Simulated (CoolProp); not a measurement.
A single-stage vapour-compression cycle with the fluid: evaporating at 259.15 K (dew point), condensing at 314.15 K (bubble point), superheat 10 K, subcooling 2 K, compressor efficiency 0.85, no pressure losses. The same conditions are run with several fluids, on thermodynamics alone (safety and materials aside).

Values from CoolProp's reference Helmholtz-energy equation of state of each fluid (R507A: Lemmon 2003; trans-2-butene: Lemmon 2005; isopentane: Lemmon 2006; R1234yf: Lemmon 2022; C3F8 (R218): Lemmon 2006; R1336mzz(E): Akasaka 2023). Blends and air are pseudo-pure fits.

### Question
Rank R507A, trans-2-butene, isopentane, R1234yf, C3F8 (R218), R1336mzz(E) by cooling COP, highest first.

### Answer
trans-2-butene (3.30), isopentane (3.27), R1336mzz(E) (3.04), R1234yf (2.92), R507A (2.73), C3F8 (R218) (2.26)

```
fluid           pressure ratio  discharge temperature (K)  refrigerating effect (kJ/kg)  volumetric capacity (kJ/m³)
--------------  --------------  -------------------------  ----------------------------  ---------------------------
R507A                     4.90                      333.8                           106                         2030
trans-2-butene            6.82                      335.6                           313                          444
isopentane                8.62                      323.1                           271                          160
R1234yf                   5.47                      325.1                           109                         1130
C3F8 (R218)               5.10                      314.1                          44.6                         1050
R1336mzz(E)               8.63                      319.0                           107                          304
```

The compression ends wet for: C3F8 (R218).
